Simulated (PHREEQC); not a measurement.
Predominance of As at 10 °C: total As 0.0004 mol/kgw, F 0.016, in an inert sodium salt; pH is set by adding NaOH or an inert acid, and the ionic strength runs from 0.15 to 0.28 mol/kgw over the map. No CO2 enters from the air. The second axis is pe, inside the stability field of water, with full redox equilibrium. Solids allowed: Arsenolite, As_native. Others were left out.  Each point names the form that holds most of the As.

The numbers come from PHREEQC with the ion-association model, wateq4f.dat.

At pe = -1, how does the predominant form change with pH (grid from 2 to 13, step 1)?

As_native (solid) at pH 2 to 4; H3AsO3 (aq) at pH 5 to 7; HAsO4-2 at pH 8 to 11; AsO4-3 at pH 12 to 13.

At pe = 14, how does the predominant form change with pH (grid from 1 to 7, step 1)?

H3AsO4 (aq) at pH 1 to 2; H2AsO4- at pH 3 to 6; HAsO4-2 at pH 7.

Phases and species missing from the database can't appear, and slow reactions may keep a real system off this map. Away from 25 °C the constants follow the database's enthalpies or fits; those with neither stay at their 25 °C values.
